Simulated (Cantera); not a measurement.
Cantera with NASA thermochemical tables; ideal gases at 1 bar, condensed phases pure. Values are per mole of reaction as written; species without (g) are pure solids or liquids, kept so even where they would boil at 1 bar. NbO: taken at fixed stoichiometry.

Q: Between 300 and 2073 K, where is each reaction favourable under standard conditions?
- 3 H2O2(g) + 2 NbO ⇌ Nb2O5 + 3 H2O(g)

A: 
- 3 H2O2(g) + 2 NbO ⇌ Nb2O5 + 3 H2O(g): ΔG° is -1349 kJ at 300 K and -1238 kJ at 2073 K; it stays negative (K > 1). ΔH° is -1242 kJ and ΔS° -2 J/K at 2073 K.
